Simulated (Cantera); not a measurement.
Mixture: C2H4 : O2 : N2 = 1 : 2.73 : 10.3 (molar parts), at 9.67 atm, adiabatic and at constant pressure. Ignition delay is the time to a rise of 400 K.

Cantera simulation using GRI-Mech 3.0 (53 species, 325 reactions); the numbers are that mechanism's predictions, not measurements. GRI-Mech 3.0 was tuned for natural gas; its chemistry of ethylene as a main component is partial and can be far from experiment.

**Question.** Predict: delay at 1150 K; delay at 1300 K; delay at 1450 K; delay at 1600 K; delay at 1750 K; apparent activation energy between 1600 and 1750 K.

**Answer.** 
```
Property                                                Value
--------------------------------------------------  ---------
delay at 1150 K                                       3.31 ms
delay at 1300 K                                       95.7 µs
delay at 1450 K                                       8.55 µs
delay at 1600 K                                       3.04 µs
delay at 1750 K                                       1.66 µs
apparent activation energy between 1600 and 1750 K  94 kJ/mol
```
